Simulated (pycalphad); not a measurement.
Effect of Si content in Ti-Si

Computed with pycalphad from the COST 507 light-alloy database (1999), at 1 atm. The database dates from 1999; later assessments differ in places, in temperatures and in the compounds included. Amounts are mole fractions of atoms. Diffusion is slow at the low end, where real alloys seldom reach equilibrium.

```json
[
 {"alloy": "Ti-2Si (at.%)", "liquidus (°C)": "1632", "first solid": "bcc", "solidus (°C)": "1453", "phases at 327 °C": "hcp 0.93, SITI3 0.07"},
 {"alloy": "Ti-4Si (at.%)", "liquidus (°C)": "1598", "first solid": "bcc", "solidus (°C)": "1365", "phases at 327 °C": "hcp 0.85, SITI3 0.15"},
 {"alloy": "Ti-6Si (at.%)", "liquidus (°C)": "1560", "first solid": "bcc", "solidus (°C)": "1340", "phases at 327 °C": "hcp 0.77, SITI3 0.23"},
 {"alloy": "Ti-16Si (at.%)", "liquidus (°C)": "1476", "first solid": "SI3TI5", "solidus (°C)": "1340", "phases at 327 °C": "SITI3 0.64, hcp 0.36"}
]
```

Database names, with the compositions (at.%) that they take in these runs: SITI3: Ti 75 Si 25; SI3TI5: Ti 64 Si 36.
